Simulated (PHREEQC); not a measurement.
Part of a PHREEQC output (ion-association model, phreeqc.dat) (species under 1e-09 mol/kgw left out):

```
Initial solution 1.

-----------------------------Solution composition------------------------------

	Elements           Molality       Moles

	K                 3.000e-04   3.000e-04
	S(6)              3.000e-04   3.000e-04

----------------------------Description of solution----------------------------

                                       pH  =   3.548      Charge balance
                                       pe  =   4.000
    Specific Conductance (µS/cm,  25°C)  = 166
                        Density (g/cm³)  =   0.99708
                               Volume (L)  =   1.00297
                        Activity of water  =   1.000
                 Ionic strength (mol/kgw)  =   8.843e-04
                       Mass of water (kg)  =   1.000e+00
                 Total alkalinity (eq/kg)  =  -3.000e-04
                       Temperature (°C)  =  25.00
                  Electrical balance (eq)  =   1.180e-13
 Percent error, 100*(Cat-|An|)/(Cat+|An|)  =   0.00
                               Iterations  =   7
                                  Total H  = 1.110127e+02
                                  Total O  = 5.550742e+01

----------------------------Distribution of species----------------------------

                                               Log       Log       Log    mole V
   Species          Molality    Activity  Molality  Activity     Gamma  cm³/mol

   H+              2.927e-04   2.835e-04    -3.534    -3.548    -0.014      0.00
   H2O             5.551e+01   1.000e+00     1.744    -0.000     0.000     18.07
K             3.000e-04
   K+              2.995e-04   2.895e-04    -3.524    -3.538    -0.015      9.01
   KSO4-           5.378e-07   5.202e-07    -6.269    -6.284    -0.014     34.10
S(6)          3.000e-04
   SO4-2           2.922e-04   2.557e-04    -3.534    -3.592    -0.058     14.51
   HSO4-           7.288e-06   7.048e-06    -5.137    -5.152    -0.015     40.28
   KSO4-           5.378e-07   5.202e-07    -6.269    -6.284    -0.014     34.10

------------------------------Saturation indices-------------------------------

  Phase               SI** log IAP   log K(298 K,   1 atm)

  H2(g)           -15.14    -18.25   -3.10  H2
  H2O(g)           -1.50     -0.00    1.50  H2O
  O2(g)           -53.00    -55.89   -2.89  O2

**For a gas, SI = log10(fugacity). Fugacity = pressure * phi / 1 atm.
  For ideal gases, phi = 1.
```

Question: What share of the S does its main species hold, and what mean charge does dissolved S carry?

Answer: SO4-2 holds 97 % of the S; over all its species the charge per S is -1.97.

No solid was allowed to form. Species that the database lacks are ignored. Rows of some solids may be left out of the saturation table. The pe isn't typed and stays at its default of 4, so the indices of metals, sulfur and redox gases mean little.
